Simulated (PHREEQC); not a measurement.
Predominance of As at 25 °C: total As 3e-05 mol/kgw, in an inert sodium salt; pH is set by adding NaOH or an inert acid, and the ionic strength runs from 0.10 to 0.24 mol/kgw over the map. No CO2 enters from the air. The second axis is pe, inside the stability field of water, with full redox equilibrium. Only these solids could form: Arsenolite, As_native.  Each point names the form that holds most of the As.

Equilibrium calculation in PHREEQC: ion-association model, wateq4f.dat.

### Question
At pe = 3, how does the predominant form change with pH (grid from 1 to 13, step 1)?

### Answer
H3AsO3 (aq) at pH 1 to 5; H2AsO4- at pH 6; HAsO4-2 at pH 7 to 11; AsO4-3 at pH 12 to 13.

### Question
At pe = -10, how does the predominant form change with pH (grid from 11 to 13, step 1)?

### Answer
As_native (solid) at pH 11; H2AsO3- at pH 12; AsO4-3 at pH 13.

Phases and species missing from the database can't appear, and slow reactions may keep a real system off this map.
